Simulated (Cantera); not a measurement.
Source: NASA polynomial tables (part measured, part estimated), evaluated in Cantera. Values are per mole of reaction as written; species without (g) are pure solids or liquids, kept so even where they would boil at 1 bar. NbO: taken at fixed stoichiometry.

2 NbO + O2(g) → 2 NbO2(g)

| T (K) | ΔH° (kJ) | ΔS° (J/K) | ΔG° (kJ) | log10 K |
|---|---|---|---|---|
| 575 | 433.0 | 233.6 | 298.7 | -27.13 |
| 650 | 431.4 | 230.9 | 281.3 | -22.60 |
| 725 | … | … | … | … |
| 800 | … | … | … | … |
| 875 | 426.1 | 224.0 | 230.1 | -13.74 |
| 950 | 424.2 | 221.9 | 213.4 | -11.73 |
| 1025 | … | … | … | … |
| 1100 | … | … | … | … |
| 1175 | 418.1 | 216.1 | 164.2 | -7.30 |

Question: Complete the blanks.

Answer: 
- 725, ΔH° (kJ): 429.7
- 725, ΔS° (J/K): 228.4
- 725, ΔG° (kJ): 264.1
- 725, log10 K: -19.03
- 800, ΔH° (kJ): 427.9
- 800, ΔS° (J/K): 226.1
- 800, ΔG° (kJ): 247.0
- 800, log10 K: -16.13
- 1025, ΔH° (kJ): 422.3
- 1025, ΔS° (J/K): 219.9
- 1025, ΔG° (kJ): 196.9
- 1025, log10 K: -10.03
- 1100, ΔH° (kJ): 420.2
- 1100, ΔS° (J/K): 218.0
- 1100, ΔG° (kJ): 180.4
- 1100, log10 K: -8.57
